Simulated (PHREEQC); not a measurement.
PHREEQC input (ion-association model, wateq4f.dat):

```
SOLUTION 1
  temp 60
  units mol/kgw
  pH 7 charge
  F 0.996
  Si 0.16
  N(-3) 0.32
  As(5) 0.07
END
```

Output (species under 1e-12 mol/kgw left out):

```
Initial solution 1.

-----------------------------Solution composition------------------------------

	Elements           Molality       Moles

	As(5)             7.000e-02   7.000e-02
	F                 9.960e-01   9.960e-01
	N(-3)             3.200e-01   3.200e-01
	Si                1.600e-01   1.600e-01

----------------------------Description of solution----------------------------

                                       pH  =   1.810      Charge balance
                                       pe  =   4.000
                        Activity of water  =   0.990
                 Ionic strength (mol/kgw)  =   5.006e-01
                       Mass of water (kg)  =   1.000e+00
                 Total alkalinity (eq/kg)  =  -7.460e-01
                       Temperature (°C)  =  60.00
                  Electrical balance (eq)  =  -3.627e-13
 Percent error, 100*(Cat-|An|)/(Cat+|An|)  =  -0.00
                               Iterations  =  11
                                  Total H  = 1.125386e+02
                                  Total O  = 5.578630e+01

----------------------------Distribution of species----------------------------

                                               Log       Log       Log    mole V
   Species          Molality    Activity  Molality  Activity     Gamma  cm³/mol

   H+              2.058e-02   1.549e-02    -1.687    -1.810    -0.123      0.00
   OH-             9.646e-12   5.930e-12   -11.016   -11.227    -0.211     (0)
   H2O             5.551e+01   9.897e-01     1.744    -0.004     0.000     18.32
As(5)         7.000e-02
   H3AsO4          5.091e-02   5.712e-02    -1.293    -1.243     0.050     (0)
   H2AsO4-         1.909e-02   1.370e-02    -1.719    -1.863    -0.144     (0)
   HAsO4-2         2.647e-07   7.012e-08    -6.577    -7.154    -0.577     (0)
F             9.960e-01
   SiF6-2          1.600e-01   3.136e-02    -0.796    -1.504    -0.708     (0)
   HF              3.274e-02   3.674e-02    -1.485    -1.435     0.050     (0)
   F-              1.315e-03   8.084e-04    -2.881    -3.092    -0.211     (0)
   H2F2            8.192e-04   9.193e-04    -3.087    -3.037     0.050     (0)
   HF2-            2.123e-04   1.305e-04    -3.673    -3.884    -0.211     (0)
N(-3)         3.200e-01
   NH4+            3.200e-01   2.296e-01    -0.495    -0.639    -0.144     (0)
   NH3             7.638e-08   7.638e-08    -7.117    -7.117     0.000     (0)
Si            1.600e-01
   SiF6-2          1.600e-01   3.136e-02    -0.796    -1.504    -0.708     (0)
   H4SiO4          1.970e-05   2.210e-05    -4.706    -4.656     0.050     (0)

------------------------------Saturation indices-------------------------------

  Phase               SI** log IAP   log K(333 K,   1 atm)

  As2O5(cr)       -10.12     -2.47    7.65  As2O5
  Chalcedony       -1.46     -4.65   -3.19  SiO2
  Cristobalite     -1.48     -4.65   -3.16  SiO2
  H2(g)           -11.62    -14.91   -3.29  H2
  H2O(g)           -0.70     -0.00    0.70  H2O
  NH3(g)           -8.26     -7.12    1.14  NH3
  O2(g)           -49.41    -52.47   -3.06  O2
  Quartz           -1.13     -4.65   -3.52  SiO2
  Silicagel        -1.97     -4.65   -2.68  SiO2
  SiO2(a)          -2.19     -4.65   -2.45  SiO2

**For a gas, SI = log10(fugacity). Fugacity = pressure * phi / 1 atm.
  For ideal gases, phi = 1.
```

No solid was allowed to form. Constants without temperature data keep their 25 °C values here. SiF6-2 is the database's only silicon fluoride. Rows of some solids may be left out of the saturation table. The pe isn't typed and stays at its default of 4, so the indices of metals, sulfur and redox gases mean little. Solids whose constants lack an enthalpy keep their 25 °C log K in the table.
